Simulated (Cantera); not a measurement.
Input (Python, Cantera) and output of one run.

```python
import numpy as np
import cantera as ct

gas_names = [...]  # 136 gases of nasa_gas.yaml made of C, H, N, O
cond_names = """
    C(gr) C6H6(L) C7H8(L) C8H18(L),n-octa H2O(s) H2O(L)
""".split()


# ... load() reads the species with a 1 bar reference pressure and builds the phases ...
atoms = {
    'CH3OH': {'C': 1, 'H': 4, 'O': 1},
    'NH3': {'N': 1, 'H': 3},
}
top_T = {'C(gr)': 4500}  # K; cautious upper limits of use, not melting points


# ... equilibrate(T, P, feed) seeds the gas with the atoms and calls Mixture.equilibrate('TP', solver="vcs", rtol=1e-11, max_steps=5000) ...
results = []
feed = {'CH3OH': 1, 'NH3': 0.024}  # mol
P = 250000  # Pa
for T in [1198, 1398, 1598, 1798, 1998, 2198, 2398, 2598, 2798]:
    mix = equilibrate(T, P, feed)
    results.append((T, P, feed, dict(zip(mix.species_names, mix.species_moles))))
    x = sorted(zip(gas.X, gas.species_names), reverse=True)
    print(f"T = {T:g} K  P = {P:g} Pa  gas = {mix.phase_moles(0):.4g} mol")
    print("   x: " + "  ".join(f"{s} {v:.3e}" for v, s in x if v > 0.001))
    print("   condensed (mol): " + ("  ".join(f"{mix.phase(i).name} {mix.phase_moles(i):.4g}"
          for i in range(1, mix.n_phases) if mix.phase_moles(i) > 1e-12) or "none"))
```

Result:

```
T = 1198 K  P = 250000 Pa  gas = 2.945 mol
   x: H2 6.445e-01  CO 3.163e-01  CH4 1.666e-02  H2O 1.353e-02  CO2 4.863e-03  N2 4.065e-03
   condensed (mol): C(gr) 0.005098
T = 1398 K  P = 250000 Pa  gas = 3.027 mol
   x: H2 6.628e-01  CO 3.262e-01  N2 3.952e-03  CH4 3.461e-03  H2O 2.838e-03
   condensed (mol): none
T = 1598 K  P = 250000 Pa  gas = 3.042 mol
   x: H2 6.664e-01  CO 3.275e-01  N2 3.915e-03
   condensed (mol): none
T = 1798 K  P = 250000 Pa  gas = 3.046 mol
   x: H2 6.672e-01  CO 3.278e-01  N2 3.879e-03
   condensed (mol): none
T = 1998 K  P = 250000 Pa  gas = 3.048 mol
   x: H2 6.670e-01  CO 3.277e-01  N2 3.851e-03
   condensed (mol): none
T = 2198 K  P = 250000 Pa  gas = 3.051 mol
   x: H2 6.653e-01  CO 3.274e-01  N2 3.834e-03  H 2.873e-03
   condensed (mol): none
T = 2398 K  P = 250000 Pa  gas = 3.06 mol
   x: H2 6.610e-01  CO 3.266e-01  H 8.102e-03  N2 3.818e-03
   condensed (mol): none
T = 2598 K  P = 250000 Pa  gas = 3.077 mol
   x: H2 6.516e-01  CO 3.247e-01  H 1.944e-02  N2 3.792e-03
   condensed (mol): none
T = 2798 K  P = 250000 Pa  gas = 3.111 mol
   x: H2 6.337e-01  CO 3.212e-01  H 4.090e-02  N2 3.749e-03
   condensed (mol): none
```

Method: chemical equilibrium by Gibbs-energy minimisation in Cantera with the NASA 1993 tables (ideal gas, pure condensed phases).
